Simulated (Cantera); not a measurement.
**Reactions in the system B-Cl-H-N**

Standard-state values (1 bar) from the NASA 1993 polynomials, evaluated with Cantera. Values are per mole of reaction as written; species without (g) are pure solids or liquids, kept so even where they would boil at 1 bar.

BCl3(g) + NH3(g) = BN + 3 HCl(g)

```
T (K)  ΔH° (kJ)  ΔS° (J/K)  ΔG° (kJ)  log10 K
-----  --------  ---------  --------  -------
300       -78.9       92.6    -106.7    18.58
648       -77.0       97.2    -140.0    11.28
673       -76.9       97.3    -142.4    11.05
698       -76.8       97.4    -144.8    10.84
723       -76.8       97.5    -147.3    10.64
748       -76.7       97.6    -149.7    10.46
773       -76.6       97.7    -152.2    10.28
```

BCl3(g) + 4 N(g) + 12 H(g) = 3 NH4Cl + BN

```tsv
T (K)	ΔH° (kJ)	ΔS° (J/K)	ΔG° (kJ)	log10 K
300	-5298.5	-1981.0	-4704.2	819.06
648	-5314.6	-2018.1	-4006.8	322.98
673	-5315.8	-2019.9	-3956.4	307.07
698	-5316.7	-2021.3	-3905.8	292.29
723	-5317.4	-2022.3	-3855.3	278.53
748	-5317.9	-2023.0	-3804.7	265.69
773	-5318.2	-2023.4	-3754.2	253.68
```
